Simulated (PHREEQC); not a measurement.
Part of a PHREEQC output (ion-association model, phreeqc.dat) (species under 1e-09 mol/kgw left out):

```
Initial solution 1.

-----------------------------Solution composition------------------------------

	Elements           Molality       Moles

	B                 2.400e-03   2.400e-03
	F                 6.060e-02   6.060e-02
	N(-3)             2.400e-03   2.400e-03
	P                 1.800e-03   1.800e-03
	Si                1.500e-03   1.500e-03

----------------------------Description of solution----------------------------

                                       pH  =   2.129      Charge balance
                                       pe  =   4.000
    Specific Conductance (µS/cm,  25°C)  = 3036
                        Density (g/cm³)  =   0.99787
                               Volume (L)  =   1.00362
                        Activity of water  =   0.999
                 Ionic strength (mol/kgw)  =   1.210e-02
                       Mass of water (kg)  =   1.000e+00
                 Total alkalinity (eq/kg)  =  -6.000e-02
                       Temperature (°C)  =  25.00
                  Electrical balance (eq)  =  -8.396e-16
 Percent error, 100*(Cat-|An|)/(Cat+|An|)  =  -0.00
                               Iterations  =  11
                                  Total H  = 1.110725e+02
                                  Total O  = 5.551344e+01

----------------------------Distribution of species----------------------------

                                               Log       Log       Log    mole V
   Species          Molality    Activity  Molality  Activity     Gamma  cm³/mol

   H+              8.197e-03   7.435e-03    -2.086    -2.129    -0.042      0.00
   H2O             5.551e+01   9.990e-01     1.744    -0.000     0.000     18.07
B             2.400e-03
   BF4-            2.376e-03   2.124e-03    -2.624    -2.673    -0.049     (0)
   BF3OH-          2.342e-05   2.094e-05    -4.630    -4.679    -0.049     (0)
   BF2(OH)2-       8.578e-07   7.668e-07    -6.067    -6.115    -0.049     (0)
   H3BO3           2.152e-07   2.158e-07    -6.667    -6.666     0.001     39.23
F             6.060e-02
   HF              3.720e-02   3.731e-02    -1.429    -1.428     0.001     12.50
   F-              3.752e-03   3.346e-03    -2.426    -2.476    -0.050     -1.24
   BF4-            2.376e-03   2.124e-03    -2.624    -2.673    -0.049     (0)
   SiF6-2          1.500e-03   9.684e-04    -2.824    -3.014    -0.190     42.87
   HF2-            5.357e-04   4.789e-04    -3.271    -3.320    -0.049     22.13
   BF3OH-          2.342e-05   2.094e-05    -4.630    -4.679    -0.049     (0)
   BF2(OH)2-       8.578e-07   7.668e-07    -6.067    -6.115    -0.049     (0)
N(-3)         2.400e-03
   NH4+            2.400e-03   2.132e-03    -2.620    -2.671    -0.051     18.03
P             1.800e-03
   H2PO4-          9.092e-04   8.160e-04    -3.041    -3.088    -0.047     33.29
   H3PO4           8.908e-04   8.933e-04    -3.050    -3.049     0.001     47.41
   HPO4-2          1.055e-08   6.814e-09    -7.977    -8.167    -0.190      7.01
Si            1.500e-03
   SiF6-2          1.500e-03   9.684e-04    -2.824    -3.014    -0.190     42.87

------------------------------Saturation indices-------------------------------

  Phase               SI** log IAP   log K(298 K,   1 atm)

  Chalcedony       -6.28     -9.83   -3.55  SiO2
  H2(g)           -12.31    -15.41   -3.10  H2
  H2O(g)           -1.50     -0.00    1.50  H2O
  NH3(g)          -11.58     -9.79    1.80  NH3
  O2(g)           -58.67    -61.57   -2.89  O2
  Quartz           -5.85     -9.83   -3.98  SiO2
  SiO2(a)          -7.12     -9.83   -2.71  SiO2

**For a gas, SI = log10(fugacity). Fugacity = pressure * phi / 1 atm.
  For ideal gases, phi = 1.
```

### Question
What share of the F does its main species hold, and what mean charge does dissolved F carry?

### Answer
HF holds 61 % of the F; over all its species the charge per F is -0.16.

Precipitation was switched off in this run. SiF6-2 is the database's only silicon fluoride. Real BF4- forms and hydrolyses slowly; the run takes it at equilibrium. Rows of some solids may be left out of the saturation table. The pe isn't typed and stays at its default of 4, so the indices of metals, sulfur and redox gases mean little. The printed conductance leaves out ions that have no diffusion coefficient in the database.
